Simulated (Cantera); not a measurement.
**Dilute partial oxidation**

A perfectly stirred reactor is fed with 0.361 % C2H6, 2.14 % O2, 97.5 % N2, equivalence ratio 0.59, at 3300 Torr; it is held at 1000 K, and followed from long to short residence time.

Model: GRI-Mech 3.0 (53 species, 325 reactions), integrated in Cantera.

```
τ (s)     x C2H6    x O2      x NO      x OH   x CH2O   x HCN   x C2H2
------  --------  ------  --------  --------  -------  ------  -------
1.9      4.47e-5  0.0102  2.25e-11   1.35e-7  8.46e-6  <1e-12  3.36e-6
0.76     8.07e-5  0.0111  1.04e-11   1.84e-7  1.49e-5  <1e-12  5.80e-6
0.31    0.000150  0.0123  4.46e-12   2.37e-7  2.57e-5  <1e-12  9.80e-6
0.12    0.000306  0.0143  1.51e-12   2.86e-7  4.43e-5  <1e-12  1.54e-5
0.050   0.000688  0.0169    <1e-12   2.72e-7  6.52e-5  <1e-12  1.73e-5
0.020    0.00361  0.0214    <1e-12  6.74e-12  4.85e-8  <1e-12   <1e-12
0.0081   0.00361  0.0214    <1e-12  2.24e-12  1.14e-8  <1e-12   <1e-12
0.0032   0.00361  0.0214    <1e-12  1.08e-12  2.68e-9  <1e-12   <1e-12
```
x: mole fraction; the columns are a selection and need not sum to one.
